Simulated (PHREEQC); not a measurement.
PHREEQC input (Pitzer model, pitzer.dat):

```
SOLUTION 1
  temp 25
  units mol/kgw
  pH 7 charge
  Br 1.6
  Li 1.6
  Cl 1.08
  Sr 0.54
END
```

Output (species under 1e-10 mol/kgw left out):

```
Initial solution 1.

-----------------------------Solution composition------------------------------

	Elements           Molality       Moles

	Br                1.600e+00   1.600e+00
	Cl                1.080e+00   1.080e+00
	Li                1.600e+00   1.600e+00
	Sr                5.400e-01   5.400e-01

----------------------------Description of solution----------------------------

                                       pH  =   6.426      Charge balance
                                       pe  =   4.000
    Specific Conductance (µS/cm,  25°C)  = 131373
                        Density (g/cm³)  =   1.15773
                               Volume (L)  =   1.05772
                        Activity of water  =   0.899
                 Ionic strength (mol/kgw)  =   3.220e+00
                       Mass of water (kg)  =   1.000e+00
                 Total alkalinity (eq/kg)  =   3.295e-16
                       Temperature (°C)  =  25.00
                  Electrical balance (eq)  =   2.887e-14
 Percent error, 100*(Cat-|An|)/(Cat+|An|)  =   0.00
                               Iterations  =   6
                         Gamma iterations  =   4
                      Osmotic coefficient  =   1.23207
                         Density of water  =   0.99704
                                  Total H  = 1.110124e+02
                                  Total O  = 5.550622e+01

----------------------------Distribution of species----------------------------

                                                    MacInnes  MacInnes
                                MacInnes       Log       Log       Log    mole V
   Species          Molality    Activity  Molality  Activity     Gamma  cm³/mol

   OH-             1.697e-07   2.423e-08    -6.770    -7.616    -0.845      1.06
   H+              1.697e-07   3.753e-07    -6.770    -6.426     0.345      0.00
   H2O             5.551e+01   8.985e-01     1.744    -0.046     0.000     18.07
Br            1.600e+00
   Br-             1.600e+00   1.034e+00     0.204     0.014    -0.190     25.91
Cl            1.080e+00
   Cl-             1.080e+00   6.165e-01     0.033    -0.210    -0.244     19.60
Li            1.600e+00
   Li+             1.600e+00   2.976e+00     0.204     0.474     0.269     -0.06
Sr            5.400e-01
   Sr+2            5.400e-01   3.871e-01    -0.268    -0.412    -0.145    -14.38

------------------------------Saturation indices-------------------------------

  Phase               SI** log IAP   log K(298 K,   1 atm)

  H2O(g)           -1.55     -0.05    1.50  H2O

**For a gas, SI = log10(fugacity). Fugacity = pressure * phi / 1 atm.
  For ideal gases, phi = 1.
```

This is a speciation only: nothing precipitates in the calculation. Species that the database lacks are ignored. Rows of some solids may be left out of the saturation table. The pe isn't typed and stays at its default of 4, so the indices of metals, sulfur and redox gases mean little.
